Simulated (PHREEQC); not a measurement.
Part of a PHREEQC output (ion-association model, wateq4f.dat) (species under 1e-09 mol/kgw left out):

```
Initial solution 1.

-----------------------------Solution composition------------------------------

	Elements           Molality       Moles

	F                 2.234e-02   2.234e-02
	N(-3)             6.900e-03   6.900e-03
	Si                3.400e-04   3.400e-04

----------------------------Description of solution----------------------------

                                       pH  =   2.921      Charge balance
                                       pe  =   4.000
                        Activity of water  =   1.000
                 Ionic strength (mol/kgw)  =   8.547e-03
                       Mass of water (kg)  =   1.000e+00
                 Total alkalinity (eq/kg)  =  -1.544e-02
                       Temperature (°C)  =  25.00
                  Electrical balance (eq)  =  -2.943e-14
 Percent error, 100*(Cat-|An|)/(Cat+|An|)  =  -0.00
                               Iterations  =   9
                                  Total H  = 1.110541e+02
                                  Total O  = 5.550622e+01

----------------------------Distribution of species----------------------------

                                               Log       Log       Log    mole V
   Species          Molality    Activity  Molality  Activity     Gamma  cm³/mol

   H+              1.307e-03   1.200e-03    -2.884    -2.921    -0.037      0.00
   H2O             5.551e+01   9.995e-01     1.744    -0.000     0.000     18.07
F             2.234e-02
   HF              1.173e-02   1.175e-02    -1.931    -1.930     0.001     (0)
   F-              7.202e-03   6.529e-03    -2.143    -2.185    -0.043     (0)
   H2F2            3.592e-04   3.600e-04    -3.445    -3.444     0.001     (0)
   SiF6-2          3.400e-04   2.332e-04    -3.469    -3.632    -0.164     (0)
   HF2-            3.248e-04   2.944e-04    -3.488    -3.531    -0.043     (0)
N(-3)         6.900e-03
   NH4+            6.900e-03   6.266e-03    -2.161    -2.203    -0.042     (0)
   NH3             2.975e-09   2.975e-09    -8.527    -8.527     0.000     (0)
Si            3.400e-04
   SiF6-2          3.400e-04   2.332e-04    -3.469    -3.632    -0.164     (0)

------------------------------Saturation indices-------------------------------

  Phase               SI** log IAP   log K(298 K,   1 atm)

  Chalcedony       -5.47     -9.02   -3.55  SiO2
  Cristobalite     -5.43     -9.02   -3.59  SiO2
  H2(g)           -13.84    -16.99   -3.15  H2
  H2O(g)           -1.51     -0.00    1.51  H2O
  NH3(g)          -10.30     -8.53    1.77  NH3
  O2(g)           -55.51    -58.40   -2.89  O2
  Quartz           -5.04     -9.02   -3.98  SiO2
  Silicagel        -6.00     -9.02   -3.02  SiO2
  SiO2(a)          -6.31     -9.02   -2.71  SiO2

**For a gas, SI = log10(fugacity). Fugacity = pressure * phi / 1 atm.
  For ideal gases, phi = 1.
```

**Question.** What share of the F does its main species hold, and what mean charge does dissolved F carry?

**Answer.** HF holds 53 % of the F; over all its species the charge per F is -0.37.

No solid was allowed to form. SiF6-2 is the database's only silicon fluoride. Rows of some solids may be left out of the saturation table. The pe isn't typed and stays at its default of 4, so the indices of metals, sulfur and redox gases mean little.
